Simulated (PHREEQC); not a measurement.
0.31 g of hydrous ferric oxide (600 m²/g; 0.2 weak and 0.005 strong sites per Fe, Dzombak-Morel constants, diffuse double layer) in 1 kg of water with 0.001 mol/kgw of an inert sodium salt and 0.11 mmol/kgw BaCl2 and 0.17 mmol/kgw CuCl2, at 25 °C; the pH is set by adding NaOH or the inert anion's acid. Oxygen alone is held at its pressure in air (log pO2 = -0.68). No CO2 enters from the air. No solid was allowed to form.

Base run: PHREEQC, ion-association model, wateq4f.dat. Each further column changes one thing. The table gives Cu sorbed (%).

```json
[
 {"pH": "3", "base": "0.0", "no electrostatic term (-no_edl)": "0.1", "background salt from 0.001 to 0.0001 mol/kgw": "0.0", "oxide from 0.31 to 1.6 g/kgw": "0.3", "0.0003 mol/kgw CdCl2 added": "0.0"},
 {"pH": "3.38", "base": "0.2", "no electrostatic term (-no_edl)": "0.4", "background salt from 0.001 to 0.0001 mol/kgw": "0.2", "oxide from 0.31 to 1.6 g/kgw": "1.2", "0.0003 mol/kgw CdCl2 added": "0.2"},
 {"pH": "4.12", "base": "3.4", "no electrostatic term (-no_edl)": "6.7", "background salt from 0.001 to 0.0001 mol/kgw": "___", "oxide from 0.31 to 1.6 g/kgw": "15.9", "0.0003 mol/kgw CdCl2 added": "3.5"},
 {"pH": "4.5", "base": "9.1", "no electrostatic term (-no_edl)": "___", "background salt from 0.001 to 0.0001 mol/kgw": "___", "oxide from 0.31 to 1.6 g/kgw": "37.8", "0.0003 mol/kgw CdCl2 added": "9.4"},
 {"pH": "4.88", "base": "20.0", "no electrostatic term (-no_edl)": "44.1", "background salt from 0.001 to 0.0001 mol/kgw": "18.9", "oxide from 0.31 to 1.6 g/kgw": "65.1", "0.0003 mol/kgw CdCl2 added": "20.6"},
 {"pH": "5.62", "base": "66.8", "no electrostatic term (-no_edl)": "94.7", "background salt from 0.001 to 0.0001 mol/kgw": "64.9", "oxide from 0.31 to 1.6 g/kgw": "96.5", "0.0003 mol/kgw CdCl2 added": "67.8"},
 {"pH": "6", "base": "86.9", "no electrostatic term (-no_edl)": "___", "background salt from 0.001 to 0.0001 mol/kgw": "85.9", "oxide from 0.31 to 1.6 g/kgw": "99.3", "0.0003 mol/kgw CdCl2 added": "87.3"},
 {"pH": "6.38", "base": "96.1", "no electrostatic term (-no_edl)": "99.8", "background salt from 0.001 to 0.0001 mol/kgw": "95.8", "oxide from 0.31 to 1.6 g/kgw": "99.8", "0.0003 mol/kgw CdCl2 added": "96.0"},
 {"pH": "7.12", "base": "99.3", "no electrostatic term (-no_edl)": "100.0", "background salt from 0.001 to 0.0001 mol/kgw": "99.3", "oxide from 0.31 to 1.6 g/kgw": "100.0", "0.0003 mol/kgw CdCl2 added": "___"},
 {"pH": "7.5", "base": "99.4", "no electrostatic term (-no_edl)": "99.9", "background salt from 0.001 to 0.0001 mol/kgw": "99.4", "oxide from 0.31 to 1.6 g/kgw": "100.0", "0.0003 mol/kgw CdCl2 added": "___"},
 {"pH": "7.88", "base": "99.4", "no electrostatic term (-no_edl)": "99.9", "background salt from 0.001 to 0.0001 mol/kgw": "99.4", "oxide from 0.31 to 1.6 g/kgw": "100.0", "0.0003 mol/kgw CdCl2 added": "95.7"},
 {"pH": "8.62", "base": "99.3", "no electrostatic term (-no_edl)": "99.4", "background salt from 0.001 to 0.0001 mol/kgw": "99.3", "oxide from 0.31 to 1.6 g/kgw": "100.0", "0.0003 mol/kgw CdCl2 added": "73.0"},
 {"pH": "9", "base": "99.2", "no electrostatic term (-no_edl)": "___", "background salt from 0.001 to 0.0001 mol/kgw": "99.2", "oxide from 0.31 to 1.6 g/kgw": "100.0", "0.0003 mol/kgw CdCl2 added": "53.2"}
]
```

Problem. Complete the blanks.

Solution. 
- 4.12, background salt from 0.001 to 0.0001 mol/kgw: 3.1
- 4.5, no electrostatic term (-no_edl): 17.7
- 4.5, background salt from 0.001 to 0.0001 mol/kgw: 8.5
- 6, no electrostatic term (-no_edl): 99.0
- 7.12, 0.0003 mol/kgw CdCl2 added: 98.9
- 7.5, 0.0003 mol/kgw CdCl2 added: 98.2
- 9, no electrostatic term (-no_edl): 98.1

The database's constant for dissolved Cu(OH)2 is higher than later reviews accept. The oxide is taken as insoluble; below pH 4 it would dissolve. In at least one series the solution becomes supersaturated in solids that the run did not let form, among them Cu(OH)2.
